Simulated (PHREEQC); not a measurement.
Part of a PHREEQC output (ion-association model, phreeqc.dat) (species under 1e-09 mol/kgw left out):

```
Initial solution 1.

-----------------------------Solution composition------------------------------

	Elements           Molality       Moles

	B                 4.100e-04   4.100e-04
	Cl                1.160e-03   1.160e-03
	Cu(2)             5.800e-04   5.800e-04
	F                 1.640e-03   1.640e-03

----------------------------Description of solution----------------------------

                                       pH  =   3.125      Charge balance
                                       pe  =   4.000
    Specific Conductance (µS/cm,  25°C)  = 449
                        Density (g/cm³)  =   0.99715
                               Volume (L)  =   1.00300
                        Activity of water  =   1.000
                 Ionic strength (mol/kgw)  =   2.513e-03
                       Mass of water (kg)  =   1.000e+00
                 Total alkalinity (eq/kg)  =  -1.640e-03
                       Temperature (°C)  =  25.00
                  Electrical balance (eq)  =  -1.696e-17
 Percent error, 100*(Cat-|An|)/(Cat+|An|)  =  -0.00
                               Iterations  =  12
                                  Total H  = 1.110152e+02
                                  Total O  = 5.550741e+01

----------------------------Distribution of species----------------------------

                                               Log       Log       Log    mole V
   Species          Molality    Activity  Molality  Activity     Gamma  cm³/mol

   H+              7.887e-04   7.493e-04    -3.103    -3.125    -0.022      0.00
   H2O             5.551e+01   9.999e-01     1.744    -0.000     0.000     18.07
B             4.100e-04
   H3BO3           3.902e-04   3.904e-04    -3.409    -3.408     0.000     39.23
   BF4-            8.841e-06   8.367e-06    -5.053    -5.077    -0.024     (0)
   BF2(OH)2-       6.818e-06   6.452e-06    -5.166    -5.190    -0.024     (0)
   BF3OH-          4.028e-06   3.812e-06    -5.395    -5.419    -0.024     (0)
   BF(OH)3-        1.181e-07   1.118e-07    -6.928    -6.952    -0.024     (0)
Cl            1.160e-03
   Cl-             1.159e-03   1.096e-03    -2.936    -2.960    -0.024     18.09
   CuCl+           1.440e-06   1.362e-06    -5.842    -5.866    -0.024      0.65
Cu(2)         5.800e-04
   Cu+2            5.722e-04   4.618e-04    -3.242    -3.336    -0.093    -26.55
   CuF+            6.385e-06   6.042e-06    -5.195    -5.219    -0.024     (0)
   CuCl+           1.440e-06   1.362e-06    -5.842    -5.866    -0.024      0.65
   CuOH+           6.512e-09   6.163e-09    -8.186    -8.210    -0.024     (0)
F             1.640e-03
   HF              8.075e-04   8.080e-04    -3.093    -3.093     0.000     12.50
   F-              7.602e-04   7.190e-04    -3.119    -3.143    -0.024     -1.30
   BF4-            8.841e-06   8.367e-06    -5.053    -5.077    -0.024     (0)
   BF2(OH)2-       6.818e-06   6.452e-06    -5.166    -5.190    -0.024     (0)
   CuF+            6.385e-06   6.042e-06    -5.195    -5.219    -0.024     (0)
   BF3OH-          4.028e-06   3.812e-06    -5.395    -5.419    -0.024     (0)
   HF2-            2.356e-06   2.229e-06    -5.628    -5.652    -0.024     22.08
   BF(OH)3-        1.181e-07   1.118e-07    -6.928    -6.952    -0.024     (0)

------------------------------Saturation indices-------------------------------

  Phase               SI** log IAP   log K(298 K,   1 atm)

  H2(g)           -14.30    -17.40   -3.10  H2
  H2O(g)           -1.50     -0.00    1.50  H2O
  O2(g)           -54.69    -57.58   -2.89  O2

**For a gas, SI = log10(fugacity). Fugacity = pressure * phi / 1 atm.
  For ideal gases, phi = 1.
```

Problem. What share of the Cu does its main species hold, and what mean charge does dissolved Cu carry?

Solution. Cu+2 holds 99 % of the Cu; over all its species the charge per Cu is 1.99.

Precipitation was switched off in this run. Real BF4- forms and hydrolyses slowly; the run takes it at equilibrium. Rows of some solids may be left out of the saturation table. The pe isn't typed and stays at its default of 4, so the indices of metals, sulfur and redox gases mean little.
